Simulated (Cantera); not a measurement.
A perfectly stirred reactor is fed with 1.48 % C3H8, 16.9 % O2, 81.6 % N2, equivalence ratio 0.44, at 12000 Torr; it is adiabatic with a 575 K inlet, and is followed from long to short residence time, starting on the burning branch (τ in s: 0.4, 0.098, 0.024, 0.0057, 0.0014, 0.00033, 8.1e-05, 1.9e-05, 4.7e-06).

Model: GRI-Mech 3.0 (53 species, 325 reactions), integrated in Cantera. GRI-Mech 3.0 was tuned for natural gas; its chemistry of propane as a main component is partial and can be far from experiment. The pressure lies above the range GRI-Mech 3.0 was tuned for (to about 10 atm).

x: mole fraction; the columns are a selection and need not sum to one.

```
τ (s)    T (K)   x C3H8    x O2   x CH2CO      x CO   x CH3   x H2O2   x CH2O
-------  -----  -------  ------  --------  --------  ------  -------  -------
0.40      1445  1.03e-6  0.0936   1.86e-6  0.000103     ___  3.43e-8  5.54e-7
0.098     1443  3.76e-6  0.0938   6.67e-6  0.000376     ___  8.31e-8  2.10e-6
0.024     1432  1.43e-5  0.0945   2.44e-5   0.00141     ___  3.42e-7  8.87e-6
0.0057    1385  6.96e-5  0.0975  0.000106   0.00583     ___  2.97e-6  4.93e-5
0.0014     575   0.0148   0.169    <1e-12    <1e-12  <1e-12   <1e-12   <1e-12
0.00033    575   0.0148   0.169    <1e-12    <1e-12  <1e-12   <1e-12   <1e-12
8.1e-5     575   0.0148   0.169    <1e-12    <1e-12  <1e-12   <1e-12   <1e-12
1.9e-5     575   0.0148   0.169    <1e-12    <1e-12  <1e-12   <1e-12   <1e-12
4.7e-6     575   0.0148   0.169    <1e-12    <1e-12  <1e-12   <1e-12   <1e-12
```

Question: Some entries are withheld; supply them.

Answer: 
- 0.40, x CH3: 2.78e-7
- 0.098, x CH3: 9.52e-7
- 0.024, x CH3: 2.91e-6
- 0.0057, x CH3: 7.74e-6
